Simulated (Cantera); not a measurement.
A perfectly stirred reactor is fed with CH₄ : H₂O = 1 : 0.71 (molar parts), at 21000 Pa; it is held at 1825 K, and followed from long to short residence time.

Computed with Cantera and GRI-Mech 3.0 (53 species, 325 reactions). GRI-Mech 3.0 stops at C3 and has no aromatics, soot or wall deposition, so with more carbon than oxygen in the feed, carbon stays in small species such as C2H2 where larger ones or solid carbon would form.

x: mole fraction; the columns are a selection and need not sum to one.

```json
[
 {"τ (s)": "1.7", "x CH₄": "0.0150", "x H₂O": "0.0552", "x CH₂O": "2.16e-7", "x H₂O₂": "<1e-12", "x CH₃": "0.000340", "x C₂H₂": "0.0668"},
 {"τ (s)": "0.77", "x CH₄": "0.0215", "x H₂O": "0.0853", "x CH₂O": "4.76e-7", "x H₂O₂": "<1e-12", "x CH₃": "0.000488", "x C₂H₂": "0.0807"},
 {"τ (s)": "0.36", "x CH₄": "0.0302", "x H₂O": "0.121", "x CH₂O": "9.67e-7", "x H₂O₂": "1.35e-12", "x CH₃": "0.000688", "x C₂H₂": "0.0964"},
 {"τ (s)": "0.17", "x CH₄": "0.0423", "x H₂O": "0.161", "x CH₂O": "1.84e-6", "x H₂O₂": "2.38e-12", "x CH₃": "0.000962", "x C₂H₂": "0.112"},
 {"τ (s)": "0.077", "x CH₄": "(withheld)", "x H₂O": "(withheld)", "x CH₂O": "(withheld)", "x H₂O₂": "3.73e-12", "x CH₃": "(withheld)", "x C₂H₂": "0.126"},
 {"τ (s)": "0.036", "x CH₄": "(withheld)", "x H₂O": "(withheld)", "x CH₂O": "(withheld)", "x H₂O₂": "4.98e-12", "x CH₃": "(withheld)", "x C₂H₂": "0.132"},
 {"τ (s)": "0.017", "x CH₄": "0.125", "x H₂O": "0.272", "x CH₂O": "9.20e-6", "x H₂O₂": "5.95e-12", "x CH₃": "0.00265", "x C₂H₂": "0.129"},
 {"τ (s)": "0.0077", "x CH₄": "0.181", "x H₂O": "0.299", "x CH₂O": "1.46e-5", "x H₂O₂": "6.74e-12", "x CH₃": "0.00368", "x C₂H₂": "0.116"}
]
```

Problem. Complete the blanks.

Solution. 
- 0.077, x CH₄: 0.0609
- 0.077, x H₂O: 0.204
- 0.077, x CH₂O: 3.39e-6
- 0.077, x CH₃: 0.00137
- 0.036, x CH₄: 0.0875
- 0.036, x H₂O: 0.241
- 0.036, x CH₂O: 5.74e-6
- 0.036, x CH₃: 0.00192
